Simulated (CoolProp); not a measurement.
A single-stage vapour-compression cycle with R1123: evaporating at 230.15 K (dew point), condensing at 253.15 K (bubble point), superheat 2 K, subcooling 0 K, compressor efficiency 0.75, no pressure losses. Each further row changes one setting.

Values from CoolProp's reference Helmholtz-energy equation of state, Akasaka 2020.

| case | cooling COP | pressure ratio | discharge temperature (K) | refrigerating effect (kJ/kg) | volumetric capacity (kJ/m³) |
|---|---|---|---|---|---|
| as stated | 6.72 | 2.41 | 272.5 | 182 | 1970 |
| evaporating temperature 235.15 K | 8.95 | 1.96 | 268.2 | 185 | 2440 |
| condensing temperature 248.15 K | 8.79 | 2.02 | 264.3 | 189 | 2050 |
| subcooling 5 K | 6.97 | 2.41 | 272.5 | 189 | 2050 |
| superheat 12 K | 6.66 | 2.41 | 282.9 | 190 | 1950 |
| compressor efficiency 0.65 | 5.82 | 2.41 | 277.2 | 182 | 1970 |
